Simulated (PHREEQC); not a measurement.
PHREEQC input (ion-association model, phreeqc.dat):

```
SOLUTION 1
  temp 85
  units mol/kgw
  pH 7 charge
  F 0.0927
  Si 0.015
  P 0.022
  S(6) 0.0024
END
```

Output:

```
Initial solution 1.

-----------------------------Solution composition------------------------------

	Elements           Molality       Moles

	F                 9.270e-02   9.270e-02
	P                 2.200e-02   2.200e-02
	S(6)              2.400e-03   2.400e-03
	Si                1.500e-02   1.500e-02

----------------------------Description of solution----------------------------

                                       pH  =   1.626      Charge balance
                                       pe  =   4.000
    Specific Conductance (µS/cm,  85°C)  = 23274
                        Density (g/cm³)  =   0.97133
                               Volume (L)  =   1.03459
                        Activity of water  =   0.998
                 Ionic strength (mol/kgw)  =   3.884e-02
                       Mass of water (kg)  =   1.000e+00
                 Total alkalinity (eq/kg)  =  -1.195e-01
                       Temperature (°C)  =  85.00
                  Electrical balance (eq)  =   2.657e-10
 Percent error, 100*(Cat-|An|)/(Cat+|An|)  =   0.00
                               Iterations  =  10
                                  Total H  = 1.111510e+02
                                  Total O  = 5.562135e+01

----------------------------Distribution of species----------------------------

                                               Log       Log       Log    mole V
   Species          Molality    Activity  Molality  Activity     Gamma  cm³/mol

   H+              2.788e-02   2.367e-02    -1.555    -1.626    -0.071      0.00
   OH-             1.671e-11   1.351e-11   -10.777   -10.869    -0.092     -4.59
   H2O             5.551e+01   9.984e-01     1.744    -0.001     0.000     18.60
F             9.270e-02
   HF              2.862e-02   2.887e-02    -1.543    -1.539     0.004     13.97
   SiF6-2          1.062e-02   4.836e-03    -1.974    -2.316    -0.342     42.67
   F-              3.055e-04   2.470e-04    -3.515    -3.607    -0.092     -2.70
   HF2-            3.687e-05   3.007e-05    -4.433    -4.522    -0.088     22.39
H(0)          4.782e-15
   H2              2.391e-15   2.412e-15   -14.621   -14.618     0.004     28.57
O(0)          0.000e+00
   O2              0.000e+00   0.000e+00   -47.031   -47.027     0.004     33.36
P             2.200e-02
   H3PO4           1.843e-02   1.860e-02    -1.734    -1.731     0.004     49.16
   H2PO4-          3.567e-03   2.942e-03    -2.448    -2.531    -0.084     31.43
   HPO4-2          2.241e-08   1.021e-08    -7.649    -7.991    -0.342      3.23
   PO4-3           3.398e-18   5.275e-19   -17.469   -18.278    -0.809    -29.62
S(6)          2.400e-03
   HSO4-           2.060e-03   1.681e-03    -2.686    -2.775    -0.088     41.44
   SO4-2           3.400e-04   1.543e-04    -3.469    -3.812    -0.343     15.64
Si            1.500e-02
   SiF6-2          1.062e-02   4.836e-03    -1.974    -2.316    -0.342     42.67
   H4SiO4          4.383e-03   4.422e-03    -2.358    -2.354     0.004     49.23
   H3SiO4-         1.462e-10   1.189e-10    -9.835    -9.925    -0.090     27.42
   H2SiO4-2        1.148e-20   5.312e-21   -19.940   -20.275    -0.335     (0)

------------------------------Saturation indices-------------------------------

  Phase               SI** log IAP   log K(358 K,   1 atm)

  Chalcedony        0.62     -2.35   -2.97  SiO2
  H2(g)           -11.49    -14.62   -3.12  H2
  H2O(g)           -0.25     -0.00    0.25  H2O
  O2(g)           -43.92    -47.03   -3.11  O2
  Quartz            0.89     -2.35   -3.24  SiO2
  SiO2(a)          -0.05     -2.35   -2.30  SiO2

**For a gas, SI = log10(fugacity). Fugacity = pressure * phi / 1 atm.
  For ideal gases, phi = 1.
```

No solid was allowed to form. Examples of supersaturated solids here: Quartz (slow to form), Chalcedony (slow to form). Others may be too. Away from 25 °C the constants follow the database's enthalpies or fits; those with neither stay at their 25 °C values. SiF6-2 is the database's only silicon fluoride. Rows of some solids may be left out of the saturation table. The pe isn't typed and stays at its default of 4, so the indices of metals, sulfur and redox gases mean little. The printed conductance leaves out ions that have no diffusion coefficient in the database. Solids whose constants lack an enthalpy keep their 25 °C log K in the table.
